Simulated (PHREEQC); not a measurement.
Make-up at 30 °C: 0.0086 mol/kgw HNO3, 0.11 mol/kgw FeCl3 and 0.034 mol/kgw CuCl2. Closed to the air; pH follows from the charge balance.

Computed with PHREEQC (ion-association model, wateq4f.dat).

Q: Give the saturation index SI = log(IAP/K) of Goethite (FeOOH), Fe(OH)3(a) (Fe(OH)3), Hematite (Fe2O3), before anything precipitates. Which could form?

A: Goethite +3.83; Fe(OH)3(a) -2.24; Hematite +9.69. Supersaturated: Goethite, Hematite. (pH 1.79.)
